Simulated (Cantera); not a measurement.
Charge: 1 mol CHF₃, 0.98 mol H₂, at 925 K and 10000 Pa.

Equilibrium computed with Cantera from the NASA thermochemical tables; the gas is ideal and each condensed phase is pure. Candidate condensed phases: C, C₆H₆, C₇H₈, C₈H₁₈; 95 gas species. Gases not in the tables: C₂F₆ and larger saturated fluorocarbons. Equilibrium is a limit: real reactors are often held back by kinetics, nucleation or transport.

Base state: HF 0.997, CF₄ 0.00337 (mole fractions); condensed: C(graphite).

What changes in the equilibrium state with this change: H₂ from 0.98 to 17 mol?


```tsv
species	before	after
H₂	5.03e-9	0.824
HF	0.997	0.160
CH₄	<1e-9	0.0154
CF₄	0.00337	<1e-9
C(graphite), mol	0.990	0.712
```
